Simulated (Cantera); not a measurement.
## Adiabatic ignition

An adiabatic, constant-pressure homogeneous reactor starts with 4.42 % CH4, 20.1 % O2, 75.5 % N2, at 1100 K and 1.78 atm.

Cantera simulation using GRI-Mech 3.0 (53 species, 325 reactions); the numbers are that mechanism's predictions, not measurements.

```csv
t (s),T (K),x CH4,x O2,x CH2O,x H2O2,x C2H4
3.00e-6,1100,0.0442,0.201,<1e-12,<1e-12,<1e-12
1.18e-5,1100,0.0442,0.201,6.17e-12,1.20e-12,<1e-12
4.60e-5,1100,0.0442,0.201,9.59e-11,1.81e-11,<1e-12
0.000180,1100,0.0442,0.201,1.52e-9,2.59e-10,<1e-12
0.000706,1100,0.0442,0.201,2.62e-8,3.09e-9,2.87e-12
0.00277,1100,0.0441,0.201,6.49e-7,2.14e-8,4.30e-10
0.0108,1100,0.0441,0.201,1.51e-5,5.75e-8,4.99e-8
0.0425,1102,0.0438,0.201,0.000166,4.34e-7,2.15e-6
0.166,2038,<1e-12,0.112,<1e-12,8.24e-8,<1e-12
0.652,2035,<1e-12,0.111,<1e-12,8.12e-8,<1e-12
2.55,2028,<1e-12,0.110,<1e-12,7.90e-8,<1e-12
10.0,2026,<1e-12,0.109,<1e-12,7.83e-8,<1e-12
```
x: mole fraction; the columns are a selection and need not sum to one.

- time of steepest temperature rise: 76.9 ms
- temperature at 10.0 s: 2026 K
- equilibrium temperature: 2026 K
- x(CH4) at 10.0 s: <1e-12 (gas-phase equilibrium <1e-12)
- x(O2) at 10.0 s: 0.109 (gas-phase equilibrium 0.109)
- x(CH2O) at 10.0 s: <1e-12 (gas-phase equilibrium <1e-12)
